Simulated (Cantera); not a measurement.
Feed: 1 mol Ti, 0.14 mol O2, 45 mol N2, equilibrated at 650 K and 8.25 Torr.

These are equilibrium values from Cantera (NASA tables, ideal gas, pure condensed phases), not measurements of a reactor. Candidate condensed phases: Ti, TiN, TiO, TiO2, Ti2O3, Ti3O5, Ti4O7; 12 gas species. TiN: taken at fixed stoichiometry. The numbers say what is thermodynamically allowed, not how fast it happens.

Base state: N2 1.00 (mole fractions); condensed: TiN(s) + TiO2(rutile).

Problem. What changes in the equilibrium state with this change: temperature from 650 K to 1350 K?

Solution. 
| species | before | after |
|---|---|---|
| N2 | 1.00 | 1.00 |
| TiN(s), mol | 0.860 | 0.832 |
| TiO2(rutile), mol | 0.140 | 0 |
| Ti3O5(s), mol | 0 | 0.0560 |
Mutual solubility and eutectic melting of coexisting phases are not modelled.
